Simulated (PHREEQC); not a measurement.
PHREEQC input (ion-association model, phreeqc.dat):

```
SOLUTION 1
  temp 25
  units mmol/kgw
  pH 7 charge
END
USE solution 1
INCREMENTAL_REACTIONS true
KINETICS 1
  Quartz
    -formula SiO2
    -m0 2.6
    -parms 0.43 1
  -steps 1000 580 930 1470 2330 3690 5800 9300 14700 23300 36900 58000 93000 147000 233000 369000
  -cvode true
EQUILIBRIUM_PHASES 1
  CO2(g) -2.5 10
  O2(g) -0.68 10
SELECTED_OUTPUT 1
  -reset false
  -pH true
  -pe true
  -ionic_strength true
  -water true
  -kinetic_reactants Quartz
  -totals C Si C(-4) C(4)
  -molalities H+ H4SiO4 CO3-2 OH- O2 HCO3- CO2 (CO2)2 H3SiO4- H2SiO4-2
  -saturation_indices Quartz SiO2(a)
PRINT
  -reset false
END
```

Selected output (columns that matter, 16 of 16 rows; time (s) added in front):

```
time (s)	Si	m_H4SiO4	si_Quartz	si_SiO2(a)	dk_Quartz
1000	2.2718e-11	2.2718e-11	-6.6632	-7.9318	-2.2718e-11
1580	3.5895e-11	3.5894e-11	-6.4646	-7.7332	-1.3177e-11
2510	5.7023e-11	5.7022e-11	-6.2635	-7.5322	-2.1128e-11
3980	9.0419e-11	9.0417e-11	-6.0633	-7.332	-3.3396e-11
6310	1.4335e-10	1.4335e-10	-5.8632	-7.1318	-5.2934e-11
10000	2.2718e-10	2.2718e-10	-5.6632	-6.9318	-8.3831e-11
15800	3.5895e-10	3.5894e-10	-5.4646	-6.7332	-1.3177e-10
25100	5.7023e-10	5.7022e-10	-5.2635	-6.5322	-2.1128e-10
39800	9.0419e-10	9.0417e-10	-5.0633	-6.332	-3.3396e-10
63100	1.4335e-09	1.4335e-09	-4.8632	-6.1318	-5.2933e-10
100000	2.2718e-09	2.2718e-09	-4.6632	-5.9318	-8.3829e-10
158000	3.5894e-09	3.5893e-09	-4.4646	-5.7332	-1.3176e-09
251000	5.7021e-09	5.702e-09	-4.2636	-5.5322	-2.1127e-09
398000	9.0414e-09	9.0412e-09	-4.0634	-5.332	-3.3393e-09
631000	1.4334e-08	1.4334e-08	-3.8632	-5.1318	-5.2926e-09
1e+06	2.2715e-08	2.2715e-08	-3.6633	-4.9319	-8.3811e-09
```

Species that the database lacks are ignored.
